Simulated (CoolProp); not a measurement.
A single-stage vapour-compression cycle with the fluid: evaporating at 231.15 K (dew point), condensing at 263.15 K (bubble point), superheat 8 K, subcooling 2 K, compressor efficiency 0.75, no pressure losses. The same conditions are run with several fluids, on thermodynamics alone (safety and materials aside).

Computed with CoolProp (reference Helmholtz-energy equation of state of each fluid (ammonia: Gao 2020; C3F8 (R218): Lemmon 2006; CHF3 (R23): Penoncello 2003; R1234ze(E): Thol 2016; CH2F2 (R32): Tillner-Roth 1997; R115: Lemmon 2016)).

| fluid | cooling COP | pressure ratio | discharge temperature (K) | refrigerating effect (kJ/kg) | volumetric capacity (kJ/m³) |
|---|---|---|---|---|---|
| ammonia | 4.61 | 4.52 | 370.6 | 1280 | 716 |
| C3F8 (R218) | 4.58 | 3.71 | 268.4 | 82.7 | 647 |
| CHF3 (R23) | 4.34 | 2.88 | 303.2 | 165 | 4330 |
| R1234ze(E) | 4.86 | 4.47 | 286.0 | 176 | 339 |
| CH2F2 (R32) | 4.66 | 3.60 | 329.2 | 329 | 1460 |
| R115 | 4.73 | 3.55 | 276.0 | 103 | 738 |
